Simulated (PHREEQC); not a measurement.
# Hard or scaling water with single salt, acid or base

Solution A (0.0021 mol SrCl2, 0.0003 mol Na2SO4 and 3e-07 mol H4SiO4 per kg of water) is mixed with solution B (18 mmol/kgw (NH4)2SO4) at 25 °C; shares are by mass of water, 1 kg in all. O2 is buffered at 0.21 atm. CO2 from the air is kept out. Only these solids could form: Celestite, SiO2(a), Halite.

Model: ion-association model, phreeqc.dat, run in PHREEQC.

```
share of solution B    pH  Celestite (mol)  Sr in solution (mol/kgw)  Sr+2 (mol/kgw)  SO4-2 (mol/kgw)
-------------------  ----  ---------------  ------------------------  --------------  ---------------
0                    7.00          4.12e-5                   0.00206         0.00202         0.000216
0.1                  5.89          0.00126                  0.000626        0.000583         0.000737
0.15                 5.82          0.00142                  0.000366        0.000323          0.00142
0.25                 5.74          0.00136                  0.000216        0.000173          0.00310
0.35                 5.69          0.00120                  0.000169        0.000127          0.00481
0.4                  5.67          0.00110                  0.000156        0.000114          0.00565
0.5                  5.64         0.000911                  0.000139         9.68e-5          0.00731
0.6                  5.62         0.000711                  0.000129         8.59e-5          0.00893
0.65                 5.61         0.000611                  0.000124         8.19e-5          0.00973
0.75                 5.59         0.000407                  0.000118         7.54e-5           0.0113
0.85                 5.58         0.000202                  0.000113         7.05e-5           0.0129
0.9                  5.57          9.91e-5                  0.000111         6.85e-5           0.0136
1                    5.56                0                         0               0           0.0151
```

Celestite from the start (pH 7.00), last present at share of solution B = 0.9.

Complexes and solids missing from the database can't appear.
